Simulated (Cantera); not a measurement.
A closed system holds: 1 mol TiO₂, 0.51 mol CH₄, 5.5 mol N₂, equilibrated at 2250 K and 0.100 bar.

Method: chemical equilibrium by Gibbs-energy minimisation in Cantera with the NASA 1993 tables (ideal gas, pure condensed phases). Candidate condensed phases: C, C₆H₆, C₇H₈, C₈H₁₈, H₂O, Ti, TiC, TiN, TiO, TiO₂, Ti₂O₃, Ti₃O₅, Ti₄O₇; 139 gas species. Mutual solubility and eutectic melting of coexisting phases are not modelled. TiN: taken at fixed stoichiometry. Rates play no part.

Base state: N₂ 0.779, H₂ 0.140, CO 0.0722, H 0.00878, H₂O 0.000208, TiO 0.000194, CO₂ 1.97e-5, TiO₂ 1.04e-5 (mole fractions); condensed: TiN(s) + Ti₂O₃(l).

Q: What changes in the equilibrium state with this change: TiO₂ replaced by Fe₃O₄?

A: 
```
species          before     after
-------------  --------  --------
N₂                0.779     0.764
H₂O            0.000208    0.0732
H₂                0.140    0.0650
Fe                    0    0.0186
CO₂             1.97e-5    0.0121
CO               0.0722    0.0587
TiO            0.000194         0
FeO                   0  0.000711
Fe(OH)₂               0   7.75e-5
TiN(s), mol     0.00724         0
Ti₂O₃(l), mol     0.496         0
FeO(l), mol           0      2.86
```
The tables' stoichiometric FeO is somewhat more stable than real wüstite, so its field is too wide. FeO: taken at fixed stoichiometry. Further candidate phases: Fe, Fe(CO)₅, FeO, Fe(OH)₂, Fe(OH)₃, Fe₂O₃, Fe₃O₄.
